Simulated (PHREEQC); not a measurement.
Part of a PHREEQC output (ion-association model, phreeqc.dat) (species under 1e-09 mol/kgw left out):

```
Initial solution 1.

-----------------------------Solution composition------------------------------

	Elements           Molality       Moles

	B                 4.100e-02   4.100e-02
	F                 2.720e-02   2.720e-02
	S(6)              2.200e-01   2.200e-01
	Si                1.700e-03   1.700e-03

----------------------------Description of solution----------------------------

                                       pH  =   0.731      Charge balance
                                       pe  =   4.000
    Specific Conductance (µS/cm,  60°C)  = 138340
                        Density (g/cm³)  =   0.99697
                               Volume (L)  =   1.02769
                        Activity of water  =   0.991
                 Ionic strength (mol/kgw)  =   2.531e-01
                       Mass of water (kg)  =   1.000e+00
                 Total alkalinity (eq/kg)  =  -4.672e-01
                       Temperature (°C)  =  60.00
                  Electrical balance (eq)  =  -7.885e-16
 Percent error, 100*(Cat-|An|)/(Cat+|An|)  =  -0.00
                               Iterations  =  14
                                  Total H  = 1.115823e+02
                                  Total O  = 5.650245e+01

----------------------------Distribution of species----------------------------

                                               Log       Log       Log    mole V
   Species          Molality    Activity  Molality  Activity     Gamma  cm³/mol

   H+              2.389e-01   1.858e-01    -0.622    -0.731    -0.109      0.00
   H2O             5.551e+01   9.913e-01     1.744    -0.004     0.000     18.32
B             4.100e-02
   H3BO3           3.628e-02   3.846e-02    -1.440    -1.415     0.025     41.07
   BF4-            4.218e-03   3.047e-03    -2.375    -2.516    -0.141     (0)
   BF3OH-          3.346e-04   2.417e-04    -3.476    -3.617    -0.141     (0)
   BF2(OH)2-       1.679e-04   1.212e-04    -3.775    -3.916    -0.141     (0)
   BF(OH)3-        5.062e-07   3.657e-07    -6.296    -6.437    -0.141     (0)
F             2.720e-02
   HF              8.847e-03   9.378e-03    -2.053    -2.028     0.025     13.56
   BF4-            4.218e-03   3.047e-03    -2.375    -2.516    -0.141     (0)
   BF3OH-          3.346e-04   2.417e-04    -3.476    -3.617    -0.141     (0)
   BF2(OH)2-       1.679e-04   1.212e-04    -3.775    -3.916    -0.141     (0)
   F-              2.561e-05   1.720e-05    -4.592    -4.764    -0.173     -1.18
   SiF6-2          1.907e-05   4.829e-06    -4.720    -5.316    -0.597     45.38
   HF2-            9.816e-07   7.091e-07    -6.008    -6.149    -0.141     23.22
   BF(OH)3-        5.062e-07   3.657e-07    -6.296    -6.437    -0.141     (0)
S(6)          2.200e-01
   HSO4-           2.059e-01   1.487e-01    -0.686    -0.828    -0.141     41.96
   SO4-2           1.414e-02   3.496e-03    -1.850    -2.456    -0.607     18.48
Si            1.700e-03
   H4SiO4          1.681e-03   1.782e-03    -2.774    -2.749     0.025     50.07
   SiF6-2          1.907e-05   4.829e-06    -4.720    -5.316    -0.597     45.38

------------------------------Saturation indices-------------------------------

  Phase               SI** log IAP   log K(333 K,   1 atm)

  Chalcedony        0.45     -2.74   -3.19  SiO2
  H2(g)            -9.61    -12.75   -3.14  H2
  H2O(g)           -0.71     -0.00    0.71  H2O
  O2(g)           -53.72    -56.78   -3.06  O2
  Quartz            0.78     -2.74   -3.52  SiO2
  SiO2(a)          -0.29     -2.74   -2.45  SiO2

**For a gas, SI = log10(fugacity). Fugacity = pressure * phi / 1 atm.
  For ideal gases, phi = 1.
```

Question: What share of the Si does its main species hold, and what mean charge does dissolved Si carry?

Answer: H4SiO4 holds 99 % of the Si; over all its species the charge per Si is -0.02.

No solid was allowed to form. Examples of supersaturated solids here: Quartz (slow to form), Chalcedony (slow to form). Others may be too. Complexes and solids missing from the database can't appear. At this temperature some constants are extrapolated from 25 °C, and those without enthalpy data are left unchanged. SiF6-2 is the database's only silicon fluoride. Real BF4- forms and hydrolyses slowly; the run takes it at equilibrium. Rows of some solids may be left out of the saturation table. The pe isn't typed and stays at its default of 4, so the indices of metals, sulfur and redox gases mean little. Solids whose constants lack an enthalpy keep their 25 °C log K in the table.
